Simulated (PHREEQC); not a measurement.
PHREEQC input (ion-association model, wateq4f.dat):

```
SOLUTION 1
  temp 25
  units mmol/kgw
  pH 7 charge
  I 1.35
  N(-3) 10.27
  S(6) 0.17
  K 0.17
  C(4) 5
END
```

Output:

```
Initial solution 1.

-----------------------------Solution composition------------------------------

	Elements           Molality       Moles

	C(4)              5.000e-03   5.000e-03
	I                 1.350e-03   1.350e-03
	K                 1.700e-04   1.700e-04
	N(-3)             1.027e-02   1.027e-02
	S(6)              1.700e-04   1.700e-04

----------------------------Description of solution----------------------------

                                       pH  =   8.991      Charge balance
                                       pe  =   4.000
                        Activity of water  =   1.000
                 Ionic strength (mol/kgw)  =   7.404e-03
                       Mass of water (kg)  =   1.000e+00
                 Total alkalinity (eq/kg)  =   8.750e-03
                       Total CO2 (mol/kg)  =   5.000e-03
                       Temperature (°C)  =  25.00
                  Electrical balance (eq)  =  -3.815e-13
 Percent error, 100*(Cat-|An|)/(Cat+|An|)  =  -0.00
                               Iterations  =   5
                                  Total H  = 1.110548e+02
                                  Total O  = 5.552190e+01

----------------------------Distribution of species----------------------------

                                               Log       Log       Log    mole V
   Species          Molality    Activity  Molality  Activity     Gamma  cm³/mol

   OH-             1.076e-05   9.813e-06    -4.968    -5.008    -0.040     (0)
   H+              1.105e-09   1.020e-09    -8.956    -8.991    -0.035      0.00
   H2O             5.551e+01   9.997e-01     1.744    -0.000     0.000     18.07
C(4)          5.000e-03
   HCO3-           4.708e-03   4.313e-03    -2.327    -2.365    -0.038     (0)
   CO3-2           2.817e-04   1.983e-04    -3.550    -3.703    -0.152     (0)
   CO2             9.876e-06   9.893e-06    -5.005    -5.005     0.001     (0)
H(0)          1.470e-29
   H2              7.351e-30   7.363e-30   -29.134   -29.133     0.001     (0)
I             1.350e-03
   I-              1.350e-03   1.233e-03    -2.870    -2.909    -0.039     (0)
K             1.700e-04
   K+              1.699e-04   1.550e-04    -3.770    -3.810    -0.040     (0)
   KSO4-           1.334e-07   1.222e-07    -6.875    -6.913    -0.038     (0)
N(-3)         1.027e-02
   NH4+            6.793e-03   6.205e-03    -2.168    -2.207    -0.039     (0)
   NH3             3.467e-03   3.467e-03    -2.460    -2.460     0.000     (0)
   NH4SO4-         9.804e-06   8.973e-06    -5.009    -5.047    -0.038     (0)
O(0)          1.534e-34
   O2              7.671e-35   7.684e-35   -34.115   -34.114     0.001     (0)
S(6)          1.700e-04
   SO4-2           1.601e-04   1.122e-04    -3.796    -3.950    -0.154     (0)
   NH4SO4-         9.804e-06   8.973e-06    -5.009    -5.047    -0.038     (0)
   KSO4-           1.334e-07   1.222e-07    -6.875    -6.913    -0.038     (0)
   HSO4-           1.217e-11   1.113e-11   -10.915   -10.954    -0.039     (0)

------------------------------Saturation indices-------------------------------

  Phase               SI** log IAP   log K(298 K,   1 atm)

  CO2(g)           -3.54     -5.00   -1.47  CO2
  H2(g)           -25.98    -29.13   -3.15  H2
  H2O(g)           -1.51     -0.00    1.51  H2O
  NH3(g)           -4.23     -2.46    1.77  NH3
  O2(g)           -31.22    -34.11   -2.89  O2

**For a gas, SI = log10(fugacity). Fugacity = pressure * phi / 1 atm.
  For ideal gases, phi = 1.
```

Precipitation was switched off in this run. Rows of some solids may be left out of the saturation table. The pe isn't typed and stays at its default of 4, so the indices of metals, sulfur and redox gases mean little.
